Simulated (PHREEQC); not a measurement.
0.01 g of hydrous ferric oxide (600 m²/g; 0.2 weak and 0.005 strong sites per Fe, Dzombak-Morel constants, diffuse double layer) in 1 kg of water with 0.3 mol/kgw of an inert sodium salt and 3.9e-05 mol/kgw MgCl2 and 3.2e-08 mol/kgw CdCl2, at 25 °C; the pH is set by adding NaOH or the inert anion's acid. Oxygen alone is held at its pressure in air (log pO2 = -0.68). CO2 from the air is kept out. Precipitation was switched off in this run.

The series has 17 steps of pH, from 3 to 9.

The numbers come from PHREEQC with the ion-association model, wateq4f.dat.

Task: Near which pH is half of the Cd sorbed, and on which side is more sorbed?

Result: Near pH 7.2, with more sorbed at higher pH.

Species that the database lacks are ignored. The oxide is taken as insoluble; below pH 4 it would dissolve.
